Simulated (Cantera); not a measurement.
What does this Cantera script print?

```python
import numpy as np
import cantera as ct

gas_names = """
    O2 O
""".split()
cond_names = """
    NbO2(I) NbO2(II) NbO2(III) NbO2(L) NbO(s) NbO(L) Nb(cr) Nb(L) Nb2O5(s) Nb2O5(L)
""".split()


# ... load() reads the species with a 1 bar reference pressure and builds the phases ...
species = {s.name: s for s in load("nasa_gas.yaml", gas_names) + load("nasa_condensed.yaml", cond_names)}
# Each term lists the table entries of one substance; the one whose range holds T is used.
reactions = {
    '2 NbO2 = 2 NbO + O2(g)':
        [(-2, ['NbO2(I)', 'NbO2(II)', 'NbO2(III)', 'NbO2(L)']), (2, ['NbO(s)', 'NbO(L)']), (1, ['O2'])],
    '2 O(g) + Nb = NbO2':
        [(-2, ['O']), (-1, ['Nb(cr)', 'Nb(L)']), (1, ['NbO2(I)', 'NbO2(II)', 'NbO2(III)', 'NbO2(L)'])],
    'Nb + 2 Nb2O5 = 5 NbO2':
        [(-1, ['Nb(cr)', 'Nb(L)']), (-2, ['Nb2O5(s)', 'Nb2O5(L)']), (5, ['NbO2(I)', 'NbO2(II)', 'NbO2(III)', 'NbO2(L)'])],
}


def pick(names, T):
    return next(species[n] for n in names if species[n].thermo.min_temp <= T <= species[n].thermo.max_temp)


results = []
for label, terms in reactions.items():
    print(label)
    print("     T/K   dH/kJ  dS/(J/K)   dG/kJ   log10 K")
    for T in [773, 873, 973, 1073, 1173, 1273, 1373, 1473, 1573]:
        used = [(nu, pick(names, T)) for nu, names in terms]
        dH = sum(nu * s.thermo.h(T) for nu, s in used) / 1e6
        dS = sum(nu * s.thermo.s(T) for nu, s in used) / 1e3
        dG = dH - T * dS / 1e3
        logK = -dG * 1e6 / (ct.gas_constant * T * np.log(10))
        results.append((label, T, dH, dS, dG, logK, [s.name for _, s in used]))
        print(f"{T:8g} {dH:8.1f} {dS:8.1f} {dG:8.1f} {logK:8.2f}")
```

Result:

```
2 NbO2 = 2 NbO + O2(g)
     T/K   dH/kJ  dS/(J/K)   dG/kJ   log10 K
     773    743.8    175.9    607.8   -41.07
     873    741.0    172.5    590.4   -35.33
     973    737.6    168.9    573.3   -30.78
    1073    733.8    165.1    556.6   -27.10
    1173    722.5    154.9    540.8   -24.08
    1273    719.6    152.5    525.5   -21.56
    1373    717.5    150.9    510.3   -19.41
    1473    715.6    149.6    495.3   -17.56
    1573    713.9    148.5    480.4   -15.95
2 O(g) + Nb = NbO2
     T/K   dH/kJ  dS/(J/K)   dG/kJ   log10 K
     773  -1293.2   -305.2  -1057.3    71.44
     873  -1292.0   -303.8  -1026.8    61.44
     973  -1290.5   -302.1   -996.5    53.50
    1073  -1288.7   -300.3   -966.4    47.04
    1173  -1283.0   -295.2   -936.7    41.71
    1273  -1281.5   -294.0   -907.3    37.23
    1373  -1280.3   -293.0   -877.9    33.40
    1473  -1279.1   -292.2   -848.7    30.09
    1573  -1278.0   -291.5   -819.5    27.21
Nb + 2 Nb2O5 = 5 NbO2
     T/K   dH/kJ  dS/(J/K)   dG/kJ   log10 K
     773   -171.4    -31.4   -147.1     9.94
     873   -168.0    -27.4   -144.2     8.63
     973   -163.1    -22.0   -141.7     7.61
    1073   -156.9    -16.0   -139.8     6.80
    1173   -131.9      6.8   -139.8     6.23
    1273   -127.8     10.2   -140.7     5.77
    1373   -125.2     12.1   -141.8     5.40
    1473   -122.9     13.8   -143.1     5.08
    1573   -120.7     15.2   -144.6     4.80
```

Cantera with NASA thermochemical tables; ideal gases at 1 bar, condensed phases pure. NbO: taken at fixed stoichiometry. Condensed species are held in their standard states even where they would react or evaporate.
